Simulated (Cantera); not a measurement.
Input: 1 mol CHF₃, 1.1 mol HCl, equilibrated at 2325 K and 32.3 Torr.

These are equilibrium values from Cantera (NASA tables, ideal gas, pure condensed phases), not measurements of a reactor. Gases not in the tables: C₂F₆ and larger saturated fluorocarbons. Kinetics and transport are ignored.

```
species             before    after
----------------  --------  -------
HCl                0.00494    0.323
HF                   0.564    0.314
H₂                 4.19e-7    0.309
Cl                   0.291   0.0222
CF₄                 0.0139    <1e-9
CF₂                 0.0636  2.68e-8
F                   0.0591  3.84e-5
H                  3.44e-5   0.0295
CF₃                0.00170    <1e-9
C₂H₂ (acetylene)   2.05e-9  0.00151
CClF₃              6.40e-5    <1e-9
ClF               0.000272  1.35e-8
CF                 0.00108  7.01e-7
Cl₂               0.000785  4.56e-6
C(graphite), mol     0.703    0.990
```
Gas species are given as mole fractions.

**Question.** What was changed between the two runs?
(A) HCl from 1.1 to 0.25 mol
(B) temperature from 2325 K to 1075 K
(C) CHF₃ replaced by CH₃F
(D) HCl from 1.1 to 0.14 mol

**Answer.** C, CHF₃ replaced by CH₃F
